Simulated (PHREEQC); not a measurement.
Part of a PHREEQC output (ion-association model, phreeqc.dat) (species under 1e-09 mol/kgw left out):

```
Initial solution 1.

-----------------------------Solution composition------------------------------

	Elements           Molality       Moles

	C(4)              5.550e-03   5.550e-03  Equilibrium with CO2(g)
	Cl                2.200e-02   2.200e-02
	F                 2.300e-02   2.300e-02
	Na                4.500e-02   4.500e-02

----------------------------Description of solution----------------------------

                                       pH  =   5.012      Charge balance
                                       pe  =   4.000
    Specific Conductance (µS/cm,  10°C)  = 3080
                        Density (g/cm³)  =   1.00176
                               Volume (L)  =   1.00074
                        Activity of water  =   0.998
                 Ionic strength (mol/kgw)  =   4.462e-02
                       Mass of water (kg)  =   1.000e+00
                 Total alkalinity (eq/kg)  =  -9.969e-15
                       Total CO2 (mol/kg)  =   5.550e-03
                       Temperature (°C)  =  10.00
                  Electrical balance (eq)  =   1.028e-14
 Percent error, 100*(Cat-|An|)/(Cat+|An|)  =   0.00
                               Iterations  =  11
                                  Total H  = 1.110129e+02
                                  Total O  = 5.551755e+01

----------------------------Distribution of species----------------------------

                                               Log       Log       Log    mole V
   Species          Molality    Activity  Molality  Activity     Gamma  cm³/mol

   H+              1.128e-05   9.717e-06    -4.948    -5.012    -0.065      0.00
   H2O             5.551e+01   9.984e-01     1.744    -0.001     0.000     18.02
C(4)          5.550e-03
   CO2             5.318e-03   5.373e-03    -2.274    -2.270     0.004     33.66
   HCO3-           2.266e-04   1.900e-04    -3.645    -3.721    -0.077     23.42
   NaHCO3          4.305e-06   4.350e-06    -5.366    -5.362     0.004      1.80
   (CO2)2          3.056e-07   3.088e-07    -6.515    -6.510     0.004     67.32
   CO3-2           1.288e-09   6.357e-10    -8.890    -9.197    -0.307     -6.71
Cl            2.200e-02
   Cl-             2.200e-02   1.816e-02    -1.658    -1.741    -0.083     17.52
F             2.300e-02
   F-              2.237e-02   1.841e-02    -1.650    -1.735    -0.085     -1.53
   NaF             3.904e-04   3.944e-04    -3.408    -3.404     0.004      6.55
   HF              2.045e-04   2.066e-04    -3.689    -3.685     0.004     11.64
   HF2-            1.517e-05   1.262e-05    -4.819    -4.899    -0.080     21.23
Na            4.500e-02
   Na+             4.461e-02   3.724e-02    -1.351    -1.429    -0.078     -2.22
   NaF             3.904e-04   3.944e-04    -3.408    -3.404     0.004      6.55
   NaHCO3          4.305e-06   4.350e-06    -5.366    -5.362     0.004      1.80

------------------------------Saturation indices-------------------------------

  Phase               SI** log IAP   log K(283 K,   1 atm)

  CO2(g)           -1.00     -2.27   -1.27  CO2	 Pressure   0.1 atm, phi 0.999
  H2(g)           -18.05    -21.11   -3.05  H2
  H2O(g)           -1.91     -0.00    1.91  H2O
  Halite           -4.73     -3.17    1.56  NaCl
  O2(g)           -52.50    -55.27   -2.77  O2

**For a gas, SI = log10(fugacity). Fugacity = pressure * phi / 1 atm.
  For ideal gases, phi = 1.
```

What share of the F does its main species hold, and what mean charge does dissolved F carry?

F- holds 97 % of the F; over all its species the charge per F is -0.97.

No solid was allowed to form. At this temperature some constants are extrapolated from 25 °C, and those without enthalpy data are left unchanged. Rows of some solids may be left out of the saturation table. The pe isn't typed and stays at its default of 4, so the indices of metals, sulfur and redox gases mean little. Solids whose constants lack an enthalpy keep their 25 °C log K in the table.
